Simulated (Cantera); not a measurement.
Cantera run, input and output.

```python
import numpy as np
import cantera as ct

gas = ct.Solution("gri30.yaml")


def delay(T, t_max=10):
    gas.TPX = T, 101325, {'C2H4': 1, 'O2': 6.38, 'N2': 33.2}
    reactor = ct.IdealGasReactor(gas, clone=False)
    net = ct.ReactorNet([reactor])
    net.rtol, net.atol = 1e-8, 1e-16
    while net.time < t_max:
        t_old, T_old = net.time, reactor.T
        net.step()
        if reactor.T > T + 400:  # ignition: a rise of 400 K
            return t_old + (T + 400 - T_old) / (reactor.T - T_old) * (net.time - t_old)
    return np.nan


taus = []
for T in [1050, 1150, 1250, 1350, 1450, 1550, 1650, 1750, 1850]:
    taus.append(delay(T))
    print(f"T0 = {T:6g} K   tau = {taus[-1]:.4e} s")
```

Result:

```
T0 =   1050 K   tau = 2.6701e-02 s
T0 =   1150 K   tau = 1.0864e-03 s
T0 =   1250 K   tau = 2.1639e-04 s
T0 =   1350 K   tau = 1.0296e-04 s
T0 =   1450 K   tau = 6.1689e-05 s
T0 =   1550 K   tau = 4.1213e-05 s
T0 =   1650 K   tau = 2.9397e-05 s
T0 =   1750 K   tau = 2.1920e-05 s
T0 =   1850 K   tau = 1.6883e-05 s
```

Computed with Cantera and GRI-Mech 3.0 (53 species, 325 reactions). GRI-Mech 3.0 was tuned for natural gas; its chemistry of ethylene as a main component is partial and can be far from experiment.
